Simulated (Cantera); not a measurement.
A Cantera script and its output.

```python
import numpy as np
import cantera as ct

gas = ct.Solution("gri30.yaml")
gas.TPX = 1475, 100000, {'CH4': 1, 'O2': 1.25, 'N2': 4.7, 'H2': 0.016}
reactor = ct.IdealGasReactor(gas, energy="on", clone=False)
net = ct.ReactorNet([reactor])
net.rtol, net.atol = 1e-08, 1e-16
show = ['CH4', 'O2', 'NO', 'CH3', 'CO', 'H2O2', 'CH2O']
times = np.geomspace(2e-06, 3, 12)

steps = ct.SolutionArray(gas, extra=["t"])
rows = []
print(f"{'t/s':>10s}{'T/K':>9s}{'P/Pa':>11s}" + "".join(f"{s:>11s}" for s in show))
for t in times:
    while net.time < t:
        t_next = net.step()
        steps.append(gas.state, t=t_next)
    rows.append([np.interp(t, steps.t, y) for y in (steps.T, steps.P, *steps(*show).X.T)])
    print(f"{t:10.3e}{rows[-1][0]:9.1f}{rows[-1][1]:11.4g}" + "".join(f"{x:11.3e}" for x in rows[-1][2:]))
rate = np.gradient(steps.T, steps.t)
print("integrator steps:", len(steps.t))
if steps.T.max() > steps.T[0] + 200:
    print(f"time of steepest temperature rise: {steps.t[rate.argmax()]:.4e} s")
gas.TPX = 1475, 100000, {'CH4': 1, 'O2': 1.25, 'N2': 4.7, 'H2': 0.016}
gas.equilibrate("UV")
print(f"equilibrium (UV): T = {gas.T:.1f} K  " + "  ".join(f"{s} {gas[s].X[0]:.3e}" for s in show))
```

It prints:

```
       t/s      T/K       P/Pa        CH4         O2         NO        CH3         CO       H2O2       CH2O
 2.000e-06   1475.0      1e+05  1.436e-01  1.794e-01  2.035e-17  2.834e-07  3.769e-13  1.199e-09  1.270e-09
 7.286e-06   1475.0      1e+05  1.436e-01  1.794e-01  1.234e-16  1.122e-06  1.334e-11  1.257e-08  1.940e-08
 2.654e-05   1475.0      1e+05  1.435e-01  1.794e-01  7.478e-16  4.779e-06  6.617e-10  8.433e-08  3.083e-07
 9.670e-05   1474.9      1e+05  1.435e-01  1.794e-01  8.058e-15  2.673e-05  5.802e-08  2.704e-07  6.422e-06
 3.523e-04   1475.8  1.001e+05  1.431e-01  1.792e-01  1.629e-13  1.491e-04  1.068e-05  3.895e-07  1.454e-04
 1.283e-03   1517.8  1.031e+05  1.345e-01  1.735e-01  8.800e-12  5.847e-04  2.022e-03  4.536e-06  2.195e-03
 4.675e-03   2878.5  2.207e+05  2.024e-12  1.076e-03  2.556e-03  7.956e-12  1.031e-01  1.042e-07  8.280e-09
 1.703e-02   2878.5  2.207e+05  2.024e-12  1.076e-03  2.556e-03  7.956e-12  1.031e-01  1.042e-07  8.280e-09
 6.205e-02   2878.5  2.207e+05  2.024e-12  1.076e-03  2.556e-03  7.956e-12  1.031e-01  1.042e-07  8.280e-09
 2.260e-01   2878.5  2.207e+05  2.024e-12  1.076e-03  2.556e-03  7.956e-12  1.031e-01  1.042e-07  8.280e-09
 8.235e-01   2878.5  2.207e+05  2.024e-12  1.076e-03  2.556e-03  7.956e-12  1.031e-01  1.042e-07  8.280e-09
 3.000e+00   2878.5  2.207e+05  2.024e-12  1.076e-03  2.556e-03  7.956e-12  1.031e-01  1.042e-07  8.280e-09
integrator steps: 1978
time of steepest temperature rise: 1.6075e-03 s
equilibrium (UV): T = 2878.5 K  CH4 2.358e-12  O2 1.076e-03  NO 2.556e-03  CH3 9.271e-12  CO 1.031e-01  H2O2 1.042e-07  CH2O 8.280e-09
```

Cantera simulation using GRI-Mech 3.0 (53 species, 325 reactions); the numbers are that mechanism's predictions, not measurements.
